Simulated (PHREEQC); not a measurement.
Part of a PHREEQC output (ion-association model, phreeqc.dat) (species under 1e-09 mol/kgw left out):

```
Initial solution 1.

-----------------------------Solution composition------------------------------

	Elements           Molality       Moles

	F                 8.180e-02   8.180e-02
	Na                8.000e-02   8.000e-02
	S(6)              6.100e-02   6.100e-02

----------------------------Description of solution----------------------------

                                       pH  =   1.743      Charge balance
                                       pe  =   4.000
    Specific Conductance (µS/cm,  25°C)  = 14132
                        Density (g/cm³)  =   1.00392
                               Volume (L)  =   1.00544
                        Activity of water  =   0.996
                 Ionic strength (mol/kgw)  =   1.299e-01
                       Mass of water (kg)  =   1.000e+00
                 Total alkalinity (eq/kg)  =  -1.238e-01
                       Temperature (°C)  =  25.00
                  Electrical balance (eq)  =  -1.233e-12
 Percent error, 100*(Cat-|An|)/(Cat+|An|)  =  -0.00
                               Iterations  =   8
                                  Total H  = 1.111362e+02
                                  Total O  = 5.575022e+01

----------------------------Distribution of species----------------------------

                                               Log       Log       Log    mole V
   Species          Molality    Activity  Molality  Activity     Gamma  cm³/mol

   H+              2.216e-02   1.805e-02    -1.654    -1.743    -0.089      0.00
   H2O             5.551e+01   9.959e-01     1.744    -0.002     0.000     18.07
F             8.180e-02
   HF              7.558e-02   7.788e-02    -1.122    -1.109     0.013     12.50
   F-              3.880e-03   2.876e-03    -2.411    -2.541    -0.130     -1.01
   HF2-            1.121e-03   8.595e-04    -2.950    -3.066    -0.115     22.37
   NaF             9.378e-05   9.663e-05    -4.028    -4.015     0.013      7.26
Na            8.000e-02
   Na+             7.578e-02   5.838e-02    -1.120    -1.234    -0.113     -1.04
   NaSO4-          4.127e-03   3.188e-03    -2.384    -2.496    -0.112     16.73
   NaF             9.378e-05   9.663e-05    -4.028    -4.015     0.013      7.26
S(6)          6.100e-02
   SO4-2           3.194e-02   1.090e-02    -1.496    -1.963    -0.467     15.75
   HSO4-           2.494e-02   1.912e-02    -1.603    -1.718    -0.115     40.58
   NaSO4-          4.127e-03   3.188e-03    -2.384    -2.496    -0.112     16.73

------------------------------Saturation indices-------------------------------

  Phase               SI** log IAP   log K(298 K,   1 atm)

  H2(g)           -11.54    -14.64   -3.10  H2
  H2O(g)           -1.50     -0.00    1.50  H2O
  O2(g)           -60.22    -63.11   -2.89  O2

**For a gas, SI = log10(fugacity). Fugacity = pressure * phi / 1 atm.
  For ideal gases, phi = 1.
```

**Question.** What share of the F does its main species hold, and what mean charge does dissolved F carry?

**Answer.** HF holds 92 % of the F; over all its species the charge per F is -0.06.

Precipitation was switched off in this run. Species that the database lacks are ignored. Rows of some solids may be left out of the saturation table. The pe isn't typed and stays at its default of 4, so the indices of metals, sulfur and redox gases mean little.
